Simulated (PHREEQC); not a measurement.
Dissolve 0.0059 mol FeCl3, 0.016 mol H2SO4 and 9.2e-05 mol Na2SO4 per kg of water at 25 °C. Closed to the air; pH follows from the charge balance.

All values are PHREEQC results (ion-association model, wateq4f.dat), not measurements.

Q: Give the saturation index SI = log(IAP/K) of Fe(OH)3(a) (Fe(OH)3), Goethite (FeOOH), Jarosite-Na (NaFe3(SO4)2(OH)6), Hematite (Fe2O3), before anything precipitates. Which could form?

A: Fe(OH)3(a) -3.76; Goethite +2.13; Jarosite-Na -5.38; Hematite +6.27. Supersaturated: Goethite, Hematite. (pH 1.66.)
